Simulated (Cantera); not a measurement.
Cantera with NASA thermochemical tables; ideal gases at 1 bar, condensed phases pure. Values are per mole of reaction as written; species without (g) are pure solids or liquids, kept so even where they would boil at 1 bar. VN, VO: taken at fixed stoichiometry.

2 V2O5 → 4 VO2(g) + O2(g), with ΔH° = 2170.6 kJ and ΔS° = 1004.7 J/K at 300 K.

### Question
How far is the shortcut ΔG° ≈ ΔH°(300 K) − T·ΔS°(300 K) from the full temperature-dependent value at 1248, 1298, 1348, 1398, 1448, 1498, 1548, 1598 K?

### Answer
```json
[
 {"T (K)": "1248", "shortcut (kJ)": "916.7", "full (kJ)": "1031.5", "difference (kJ)": "-114.8", "difference in log10 K": "4.81", "condensed phases": "V2O5(l)"},
 {"T (K)": "1298", "shortcut (kJ)": "866.4", "full (kJ)": "995.1", "difference (kJ)": "-128.6", "difference in log10 K": "5.18", "condensed phases": "V2O5(l)"},
 {"T (K)": "1348", "shortcut (kJ)": "816.2", "full (kJ)": "958.8", "difference (kJ)": "-142.6", "difference in log10 K": "5.53", "condensed phases": "V2O5(l)"},
 {"T (K)": "1398", "shortcut (kJ)": "766.0", "full (kJ)": "922.8", "difference (kJ)": "-156.9", "difference in log10 K": "5.86", "condensed phases": "V2O5(l)"},
 {"T (K)": "1448", "shortcut (kJ)": "715.7", "full (kJ)": "887.1", "difference (kJ)": "-171.3", "difference in log10 K": "6.18", "condensed phases": "V2O5(l)"},
 {"T (K)": "1498", "shortcut (kJ)": "665.5", "full (kJ)": "851.5", "difference (kJ)": "-186.0", "difference in log10 K": "6.48", "condensed phases": "V2O5(l)"},
 {"T (K)": "1548", "shortcut (kJ)": "615.3", "full (kJ)": "816.1", "difference (kJ)": "-200.8", "difference in log10 K": "6.78", "condensed phases": "V2O5(l)"},
 {"T (K)": "1598", "shortcut (kJ)": "565.0", "full (kJ)": "780.9", "difference (kJ)": "-215.9", "difference in log10 K": "7.06", "condensed phases": "V2O5(l)"}
]
```
The shortcut ignores heat capacities and the phase changes listed.
